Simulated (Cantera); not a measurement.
Feed: 1 mol MgCl2, a varied amount of H2, at 0.00510 Torr.

Method: chemical equilibrium by Gibbs-energy minimisation in Cantera with the NASA 1993 tables (ideal gas, pure condensed phases). Candidate condensed phases: Mg, MgCl2; 10 gas species. Kinetics and transport are ignored.

Problem. What condenses at these points (T in K, n(H2) in mol): (873, 36); (873, 13); (623, 290); (673, 61); (873, 61)?

Solution. 
| T (K) | n(H2) in mol | condensed phases | Mg condensed (%) |
|---|---|---|---|
| 873 | 36 | gas only | 0.0 |
| 873 | 13 | gas only | 0.0 |
| 623 | 290 | MgCl2 | 100.0 |
| 673 | 61 | MgCl2 | 99.8 |
| 873 | 61 | gas only | 0.0 |
